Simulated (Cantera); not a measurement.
Source: NASA polynomial tables (part measured, part estimated), evaluated in Cantera. Values are per mole of reaction as written; species without (g) are pure solids or liquids, kept so even where they would boil at 1 bar.

2 HgO + H2(g) → 2 Hg(g) + H2O2(g)

```tsv
T (K)	ΔH° (kJ)	ΔS° (J/K)	ΔG° (kJ)	log10 K
300	?	?	?	?
398	164.5	303.0	43.9	-5.76
473	161.5	296.2	21.4	-2.37
548	158.5	290.2	-0.6	0.05
623	?	?	?	?
698	152.0	279.9	-43.3	3.24
773	148.7	275.4	-64.1	4.33
848	145.4	271.2	-84.6	5.21
```

Question: Some entries are withheld; supply them.

Answer: 
- 300, ΔH° (kJ): 168.0
- 300, ΔS° (J/K): 313.0
- 300, ΔG° (kJ): 74.1
- 300, log10 K: -12.89
- 623, ΔH° (kJ): 155.3
- 623, ΔS° (J/K): 284.8
- 623, ΔG° (kJ): -22.1
- 623, log10 K: 1.86
